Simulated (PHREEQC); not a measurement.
NH3 is added in steps, without added water, to 1 kg of water holding 74 mmol/kgw HF, 8.1 mmol/kgw (NH4)2SiF6 and 0.33 mmol/kgw H3PO4, at 25 °C. Oxygen alone is held at its pressure in air (log pO2 = -0.68). No CO2 enters from the air. Nothing may precipitate in this run.

Base run: PHREEQC, ion-association model, phreeqc.dat. Each further column changes one thing. The table gives pH.

| NH3 added (mol) | base | H3PO4 from 0.00033 to 0.000165 mol/kgw | diluted 2-fold with water | 0.0011 mol/kgw Na2CO3 added | solids may form |
|---|---|---|---|---|---|
| 0 | 2.12 | 2.13 | 2.31 | 2.18 | 2.12 |
| 0.035 | 3.04 | 3.04 | 4.35 | 3.09 | 3.04 |
| 0.07 | 4.36 | 4.38 | 8.77 | 4.68 | 4.36 |
| 0.105 | 6.39 | 6.41 | 9.26 | 6.55 | 6.25 |
| 0.14 | 8.81 | 8.81 | 9.49 | 8.82 | 8.82 |
| 0.175 | 9.12 | 9.12 | 9.63 | 9.13 | 9.13 |
| 0.21 | 9.30 | 9.30 | 9.74 | 9.31 | 9.31 |
| 0.245 | 9.43 | 9.43 | 9.83 | 9.43 | 9.44 |
| 0.28 | 9.52 | 9.53 | 9.90 | 9.53 | 9.54 |

In at least one series the solution becomes supersaturated in solids that the run did not let form, among them SiO2(a). SiF6-2 is the database's only silicon fluoride. Solids allowed in the column 'solids may form': SiO2(a).
